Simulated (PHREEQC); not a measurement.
Model water analysis in mg/kgw, 25 °C, pH 4.13, pe 10.5:

```
constituent  mg/kgw
-----------  ------
Na             33.8
K               7.4
Ca              325
Mg               20
Cl              190
S(6) as SO4     675
Li             2.77
Mn(2)          3.61
Sr             27.6
```

Valence states are taken as typed.

All values are PHREEQC results (ion-association model, wateq4f.dat), not measurements.

Each row changes one thing in this solution. Precipitation was switched off in this run.

| case | ionic strength (mol/kgw) | Ca+2 (mol/kgw) | SO4-2 (mol/kgw) | CaSO4 (mol/kgw) | Mg+2 (mol/kgw) | Sr+2 (mol/kgw) | SI of Gypsum (CaSO4:2H2O) | SI of Halite (NaCl) |
|---|---|---|---|---|---|---|---|---|
| as made | 0.0280 | 0.00631 | 0.00489 | 0.00180 | 0.000614 | 0.000246 | -0.46 | -6.83 |
| Na from 33.8 to 101 mg/kgw | 0.0295 | 0.00635 | 0.00489 | 0.00176 | 0.000618 | 0.000248 | -0.47 | -6.36 |
| all concentrations times 2 at the same typed pH | ___ | 0.0118 | 0.00883 | 0.00439 | 0.00114 | 0.000462 | -0.07 | -6.27 |
| temperature from 25 to 50 °C at the same typed pH | 0.0269 | 0.00614 | 0.00460 | 0.00197 | ___ | 0.000236 | -0.48 | -6.89 |

Fill in the missing entries.


- all concentrations times 2 at the same typed pH, ionic strength (mol/kgw): 0.0522
- temperature from 25 to 50 °C at the same typed pH, Mg+2 (mol/kgw): 0.000528

Complexes and solids missing from the database can't appear. Some of these states are supersaturated (in Celestite, for instance). At this temperature some constants are extrapolated from 25 °C, and those without enthalpy data are left unchanged.
